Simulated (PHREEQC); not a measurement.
PHREEQC input (ion-association model, wateq4f.dat):

```
SOLUTION 1
  temp 76
  units mol/kgw
  pH 7 charge
  N(5) 0.38
  Pb 0.19
  Br 0.2
  K 0.2
END
```

Output (species under 1e-08 mol/kgw left out):

```
Initial solution 1.

-----------------------------Solution composition------------------------------

	Elements           Molality       Moles

	Br                2.000e-01   2.000e-01
	K                 2.000e-01   2.000e-01
	N(5)              3.800e-01   3.800e-01
	Pb                1.900e-01   1.900e-01

----------------------------Description of solution----------------------------

                                       pH  =   4.518      Charge balance
                                       pe  =   4.000
                        Activity of water  =   0.986
                 Ionic strength (mol/kgw)  =   4.686e-01
                       Mass of water (kg)  =   1.000e+00
                 Total alkalinity (eq/kg)  =   8.379e-13
                       Temperature (°C)  =  76.00
                  Electrical balance (eq)  =   6.940e-10
 Percent error, 100*(Cat-|An|)/(Cat+|An|)  =   0.00
                               Iterations  =   9
                                  Total H  = 1.110125e+02
                                  Total O  = 5.664626e+01

----------------------------Distribution of species----------------------------

                                               Log       Log       Log    mole V
   Species          Molality    Activity  Molality  Activity     Gamma  cm³/mol

   H+              4.057e-05   3.037e-05    -4.392    -4.518    -0.126      0.00
   OH-             1.086e-08   6.634e-09    -7.964    -8.178    -0.214     (0)
   H2O             5.551e+01   9.861e-01     1.744    -0.006     0.000     18.49
Br            2.000e-01
   PbBr+           1.076e-01   7.613e-02    -0.968    -1.118    -0.150     (0)
   Br-             9.036e-02   6.391e-02    -1.044    -1.194    -0.150     (0)
   PbBr2           1.004e-03   1.119e-03    -2.998    -2.951     0.047     (0)
K             2.000e-01
   K+              2.000e-01   1.241e-01    -0.699    -0.906    -0.207     (0)
N(5)          3.800e-01
   NO3-            3.384e-01   1.998e-01    -0.471    -0.699    -0.229     (0)
   PbNO3+          4.156e-02   2.940e-02    -1.381    -1.532    -0.150     (0)
Pb            1.900e-01
   PbBr+           1.076e-01   7.613e-02    -0.968    -1.118    -0.150     (0)
   PbNO3+          4.156e-02   2.940e-02    -1.381    -1.532    -0.150     (0)
   Pb+2            3.973e-02   9.945e-03    -1.401    -2.002    -0.602     (0)
   PbBr2           1.004e-03   1.119e-03    -2.998    -2.951     0.047     (0)
   Pb2OH+3         3.164e-05   1.402e-06    -4.500    -5.853    -1.354     (0)
   PbOH+           8.902e-06   6.297e-06    -5.050    -5.201    -0.150     (0)

------------------------------Saturation indices-------------------------------

  Phase               SI** log IAP   log K(349 K,   1 atm)

  H2(g)           -17.04    -20.37   -3.34  H2
  H2O(g)           -0.39     -0.01    0.38  H2O
  Litharge         -3.94      7.03   10.97  PbO
  Massicot         -4.09      7.03   11.11  PbO
  Minium          -24.58     38.11   62.69  Pb3O4
  O2(g)           -34.49    -37.59   -3.10  O2
  Pb(OH)2           0.37      7.02    6.65  Pb(OH)2
  Pb2O(OH)2       -12.15     14.05   26.20  PbO:Pb(OH)2
  Pb2O3           -29.96     31.08   61.04  Pb2O3
  PbMetal         -14.32    -10.00    4.31  Pb
  PbO:0.3H2O       -5.96      7.02   12.98  PbO:0.33H2O
  Plattnerite     -17.67     24.06   41.73  PbO2

**For a gas, SI = log10(fugacity). Fugacity = pressure * phi / 1 atm.
  For ideal gases, phi = 1.
```

This is a speciation only: nothing precipitates in the calculation. Saturation is exceeded, for instance for Pb(OH)2; the values hold only as long as no solid forms. Species that the database lacks are ignored. Away from 25 °C the constants follow the database's enthalpies or fits; those with neither stay at their 25 °C values. Rows of some solids may be left out of the saturation table. The pe isn't typed and stays at its default of 4, so the indices of metals, sulfur and redox gases mean little. Solids whose constants lack an enthalpy keep their 25 °C log K in the table.
